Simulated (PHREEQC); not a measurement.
Predominance of Ag at 25 °C: total Ag 8e-08 mol/kgw, in an inert sodium salt; pH is set by adding NaOH or an inert acid, and the ionic strength runs from 0.0010 to 0.14 mol/kgw over the map. No CO2 enters from the air. The second axis is pe, inside the stability field of water, with full redox equilibrium. Only these solids could form: Ag2O, AgMetal.  Each point names the form that holds most of the Ag.

Model: ion-association model, wateq4f.dat, run in PHREEQC.

### Question
Which form predominates at each of these points? (1) pH 5, pe 9.5 (Eh 0.56 V); (2) pH 6, pe 3.5 (Eh 0.21 V); (3) pH 10, pe 8 (Eh 0.47 V); (4) pH 3, pe 2 (Eh 0.12 V).

### Answer
(1) Ag+; (2) AgMetal (solid); (3) Ag+; (4) AgMetal (solid).

Phases and species missing from the database can't appear, and slow reactions may keep a real system off this map.
